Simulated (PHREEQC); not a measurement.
Part of a PHREEQC output (ion-association model, phreeqc.dat) (species under 1e-09 mol/kgw left out):

```
Initial solution 1.

-----------------------------Solution composition------------------------------

	Elements           Molality       Moles

	Cl                3.640e-02   3.640e-02
	Mn(2)             9.200e-03   9.200e-03
	Na                1.800e-02   1.800e-02

----------------------------Description of solution----------------------------

                                       pH  =   6.543      Charge balance
                                       pe  =   4.000
    Specific Conductance (µS/cm,  20°C)  = 3431
                        Density (g/cm³)  =   0.99995
                               Volume (L)  =   1.00226
                        Activity of water  =   0.999
                 Ionic strength (mol/kgw)  =   4.435e-02
                       Mass of water (kg)  =   1.000e+00
                 Total alkalinity (eq/kg)  =  -7.158e-19
                       Temperature (°C)  =  20.00
                  Electrical balance (eq)  =   3.015e-16
 Percent error, 100*(Cat-|An|)/(Cat+|An|)  =   0.00
                               Iterations  =   4
                                  Total H  = 1.110124e+02
                                  Total O  = 5.550622e+01

----------------------------Distribution of species----------------------------

                                               Log       Log       Log    mole V
   Species          Molality    Activity  Molality  Activity     Gamma  cm³/mol

   H+              3.334e-07   2.866e-07    -6.477    -6.543    -0.066      0.00
   OH-             2.907e-08   2.386e-08    -7.537    -7.622    -0.086     -4.12
   H2O             5.551e+01   9.989e-01     1.744    -0.000     0.000     18.05
Cl            3.640e-02
   Cl-             3.577e-02   2.945e-02    -1.446    -1.531    -0.084     18.07
   MnCl+           6.170e-04   5.142e-04    -3.210    -3.289    -0.079     -4.33
   MnCl2           6.543e-06   6.610e-06    -5.184    -5.180     0.004     92.48
   MnCl3-          6.434e-08   5.362e-08    -7.192    -7.271    -0.079     43.80
Mn(2)         9.200e-03
   Mn+2            8.576e-03   4.286e-03    -2.067    -2.368    -0.301    -18.93
   MnCl+           6.170e-04   5.142e-04    -3.210    -3.289    -0.079     -4.33
   MnCl2           6.543e-06   6.610e-06    -5.184    -5.180     0.004     92.48
   MnOH+           3.044e-07   2.536e-07    -6.517    -6.596    -0.079     (0)
   MnCl3-          6.434e-08   5.362e-08    -7.192    -7.271    -0.079     43.80
Na            1.800e-02
   Na+             1.800e-02   1.499e-02    -1.745    -1.824    -0.079     -1.51

------------------------------Saturation indices-------------------------------

  Phase               SI** log IAP   log K(293 K,   1 atm)

  H2(g)           -21.13    -24.21   -3.09  H2
  H2O(g)           -1.63     -0.00    1.63  H2O
  Halite           -4.92     -3.36    1.57  NaCl
  Hausmannite      -9.05     53.24   62.29  Mn3O4
  Manganite        -4.08     21.26   25.34  MnOOH
  O2(g)           -42.74    -45.60   -2.85  O2
  Pyrochroite      -4.48     10.72   15.20  Mn(OH)2
  Pyrolusite      -10.39     31.80   42.19  MnO2:H2O

**For a gas, SI = log10(fugacity). Fugacity = pressure * phi / 1 atm.
  For ideal gases, phi = 1.
```

Q: What share of the Mn does its main species hold, and what mean charge does dissolved Mn carry?

A: Mn+2 holds 93 % of the Mn; over all its species the charge per Mn is 1.93.

This is a speciation only: nothing precipitates in the calculation. Species that the database lacks are ignored. Rows of some solids may be left out of the saturation table. The pe isn't typed and stays at its default of 4, so the indices of metals, sulfur and redox gases mean little.
